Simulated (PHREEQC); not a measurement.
Part of a PHREEQC output (ion-association model, wateq4f.dat) (species under 1e-09 mol/kgw left out):

```
Initial solution 1.

-----------------------------Solution composition------------------------------

	Elements           Molality       Moles

	As(5)             1.300e-04   1.300e-04
	Cl                5.910e-02   5.910e-02
	Na                1.360e-03   1.360e-03
	S(6)              6.100e-02   6.100e-02
	Zn                6.100e-02   6.100e-02

----------------------------Description of solution----------------------------

                                       pH  =   1.490      Charge balance
                                       pe  =   4.000
                        Activity of water  =   0.997
                 Ionic strength (mol/kgw)  =   1.872e-01
                       Mass of water (kg)  =   1.000e+00
                 Total alkalinity (eq/kg)  =  -5.787e-02
                       Temperature (°C)  =   3.50
                  Electrical balance (eq)  =  -5.696e-10
 Percent error, 100*(Cat-|An|)/(Cat+|An|)  =  -0.00
                               Iterations  =  15
                                  Total H  = 1.110706e+02
                                  Total O  = 5.575074e+01

----------------------------Distribution of species----------------------------

                                               Log       Log       Log    mole V
   Species          Molality    Activity  Molality  Activity     Gamma  cm³/mol

   H+              4.019e-02   3.235e-02    -1.396    -1.490    -0.094      0.00
   H2O             5.551e+01   9.966e-01     1.744    -0.001     0.000     18.02
As(5)         1.300e-04
   H3AsO4          1.026e-04   1.071e-04    -3.989    -3.970     0.019     (0)
   H2AsO4-         2.738e-05   2.071e-05    -4.563    -4.684    -0.121     (0)
Cl            5.910e-02
   Cl-             5.827e-02   4.220e-02    -1.235    -1.375    -0.140     (0)
   ZnCl+           7.797e-04   5.694e-04    -3.108    -3.245    -0.137     (0)
   ZnCl2           2.195e-05   2.292e-05    -4.658    -4.640     0.019     (0)
   ZnCl3-          1.293e-06   9.443e-07    -5.888    -6.025    -0.137     (0)
   ZnCl4-2         5.269e-08   1.662e-08    -7.278    -7.779    -0.501     (0)
Na            1.360e-03
   Na+             1.324e-03   9.985e-04    -2.878    -3.001    -0.123     (0)
   NaSO4-          3.609e-05   2.730e-05    -4.443    -4.564    -0.121     (0)
S(6)          6.100e-02
   SO4-2           2.038e-02   6.319e-03    -1.691    -2.199    -0.509     (0)
   HSO4-           1.758e-02   1.301e-02    -1.755    -1.886    -0.131     (0)
   ZnSO4           1.653e-02   1.726e-02    -1.782    -1.763     0.019     (0)
   Zn(SO4)2-2      3.237e-03   1.060e-03    -2.490    -2.975    -0.485     (0)
   NaSO4-          3.609e-05   2.730e-05    -4.443    -4.564    -0.121     (0)
Zn            6.100e-02
   Zn+2            4.043e-02   1.393e-02    -1.393    -1.856    -0.463     (0)
   ZnSO4           1.653e-02   1.726e-02    -1.782    -1.763     0.019     (0)
   Zn(SO4)2-2      3.237e-03   1.060e-03    -2.490    -2.975    -0.485     (0)
   ZnCl+           7.797e-04   5.694e-04    -3.108    -3.245    -0.137     (0)
   ZnCl2           2.195e-05   2.292e-05    -4.658    -4.640     0.019     (0)
   ZnCl3-          1.293e-06   9.443e-07    -5.888    -6.025    -0.137     (0)
   ZnCl4-2         5.269e-08   1.662e-08    -7.278    -7.779    -0.501     (0)

------------------------------Saturation indices-------------------------------

  Phase               SI** log IAP   log K(276 K,   1 atm)

  As2O5(cr)       -16.59     -7.94    8.66  As2O5
  Bianchite        -2.31     -4.06   -1.76  ZnSO4:6H2O
  Goslarite        -1.92     -4.07   -2.15  ZnSO4:7H2O
  H2(g)           -10.98    -14.03   -3.05  H2
  H2O(g)           -2.11     -0.00    2.11  H2O
  Halite           -5.91     -4.38    1.53  NaCl
  Mirabilite       -6.02     -8.22   -2.20  Na2SO4:10H2O
  O2(g)           -69.10    -71.80   -2.70  O2
  Thenardite       -8.05     -8.20   -0.15  Na2SO4
  Zincite(c)      -11.26      1.12   12.39  ZnO
  Zincosite        -8.16     -4.06    4.10  ZnSO4
  Zn(OH)2-a       -11.33      1.12   12.45  Zn(OH)2
  Zn(OH)2-b       -10.63      1.12   11.75  Zn(OH)2
  Zn(OH)2-c       -11.08      1.12   12.20  Zn(OH)2
  Zn(OH)2-e       -10.38      1.12   11.50  Zn(OH)2
  Zn(OH)2-g       -10.59      1.12   11.71  Zn(OH)2
  Zn2(OH)2SO4     -10.43     -2.93    7.50  Zn2(OH)2SO4
  Zn2(OH)3Cl      -15.82     -0.62   15.20  Zn2(OH)3Cl
  Zn3O(SO4)2      -29.54     -6.99   22.55  ZnO:2ZnSO4
  Zn4(OH)6SO4     -29.09     -0.69   28.40  Zn4(OH)6SO4
  Zn5(OH)8Cl2     -38.62     -0.12   38.50  Zn5(OH)8Cl2
  ZnCl2           -12.63     -4.61    8.03  ZnCl2
  ZnMetal         -37.71     -9.86   27.85  Zn
  ZnO(a)          -10.19      1.12   11.31  ZnO
  ZnSO4:H2O        -4.09     -4.06    0.04  ZnSO4:H2O

**For a gas, SI = log10(fugacity). Fugacity = pressure * phi / 1 atm.
  For ideal gases, phi = 1.
```

**Question.** What share of the Na does its main species hold, and what mean charge does dissolved Na carry?

**Answer.** Na+ holds 97 % of the Na; over all its species the charge per Na is 0.95.

This is a speciation only: nothing precipitates in the calculation. Constants without temperature data keep their 25 °C values here. The database has no arsenate complexes of Zn. Rows of some solids may be left out of the saturation table. The pe isn't typed and stays at its default of 4, so the indices of metals, sulfur and redox gases mean little. Solids whose constants lack an enthalpy keep their 25 °C log K in the table.
